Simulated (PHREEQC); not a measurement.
Part of a PHREEQC output (ion-association model, phreeqc.dat) (species under 1e-09 mol/kgw left out):

```
Initial solution 1.

-----------------------------Solution composition------------------------------

	Elements           Molality       Moles

	Na                2.200e-02   2.200e-02
	S(6)              6.970e-04   6.970e-04
	Zn                6.400e-04   6.400e-04

----------------------------Description of solution----------------------------

                                       pH  =  11.254      Charge balance
                                       pe  =   4.000
    Specific Conductance (µS/cm,  60°C)  = 8949
                        Density (g/cm³)  =   0.98423
                               Volume (L)  =   1.01703
                        Activity of water  =   0.999
                 Ionic strength (mol/kgw)  =   2.262e-02
                       Mass of water (kg)  =   1.000e+00
                 Total alkalinity (eq/kg)  =   2.189e-02
                       Temperature (°C)  =  60.00
                  Electrical balance (eq)  =   2.061e-17
 Percent error, 100*(Cat-|An|)/(Cat+|An|)  =   0.00
                               Iterations  =  11
                                  Total H  = 1.110343e+02
                                  Total O  = 5.553089e+01

----------------------------Distribution of species----------------------------

                                               Log       Log       Log    mole V
   Species          Molality    Activity  Molality  Activity     Gamma  cm³/mol

   OH-             2.034e-02   1.732e-02    -1.692    -1.762    -0.070     -3.77
   H2O             5.551e+01   9.993e-01     1.744    -0.000     0.000     18.32
Na            2.200e-02
   Na+             2.195e-02   1.885e-02    -1.659    -1.725    -0.066     -0.11
   NaSO4-          4.736e-05   4.082e-05    -4.325    -4.389    -0.065     12.58
S(6)          6.970e-04
   SO4-2           6.496e-04   3.543e-04    -3.187    -3.451    -0.263     16.62
   NaSO4-          4.736e-05   4.082e-05    -4.325    -4.389    -0.065     12.58
Zn            6.400e-04
   Zn(OH)2         3.759e-04   3.779e-04    -3.425    -3.423     0.002     (0)
   Zn(OH)3-        2.504e-04   2.143e-04    -3.601    -3.669    -0.068     (0)
   Zn(OH)4-2       1.136e-05   6.092e-06    -4.945    -5.215    -0.271     (0)
   ZnOH+           2.307e-06   1.975e-06    -5.637    -5.705    -0.068     (0)
   Zn+2            1.707e-09   9.330e-10    -8.768    -9.030    -0.262    -27.00

------------------------------Saturation indices-------------------------------

  Phase               SI** log IAP   log K(333 K,   1 atm)

  H2(g)           -30.65    -33.79   -3.14  H2
  H2O(g)           -0.71     -0.00    0.71  H2O
  O2(g)           -11.62    -14.68   -3.06  O2
  Zn(OH)2(e)        1.98     13.48   11.50  Zn(OH)2

**For a gas, SI = log10(fugacity). Fugacity = pressure * phi / 1 atm.
  For ideal gases, phi = 1.
```

**Question.** What share of the Zn does its main species hold, and what mean charge does dissolved Zn carry?

**Answer.** Zn(OH)2 holds 59 % of the Zn; over all its species the charge per Zn is -0.42.

This is a speciation only: nothing precipitates in the calculation. At this temperature some constants are extrapolated from 25 °C, and those without enthalpy data are left unchanged. Rows of some solids may be left out of the saturation table. The pe isn't typed and stays at its default of 4, so the indices of metals, sulfur and redox gases mean little. Solids whose constants lack an enthalpy keep their 25 °C log K in the table.
